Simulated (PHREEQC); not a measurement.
A solution holds 0.0029 mol Ag2SO4, 0.00018 mol NaCl and 0.00051 mol Zn(NO3)2 per kg of water, at 25 °C. Closed to the air; pH follows from the charge balance.

The numbers come from PHREEQC with the ion-association model, wateq4f.dat.

Problem. Give the saturation index SI = log(IAP/K) of Ag2O (Ag2O), Goslarite (ZnSO4:7H2O), Zn(OH)2-a (Zn(OH)2), Zincite(c) (ZnO), Cerargyrite (AgCl), Zn(OH)2-e (Zn(OH)2), before anything precipitates. Which could form?

Solution. Ag2O -4.64; Goslarite -4.37; Zn(OH)2-a -3.46; Zincite(c) -2.15; Cerargyrite +2.69; Zn(OH)2-e -2.51. Supersaturated: Cerargyrite. (pH 6.28.)
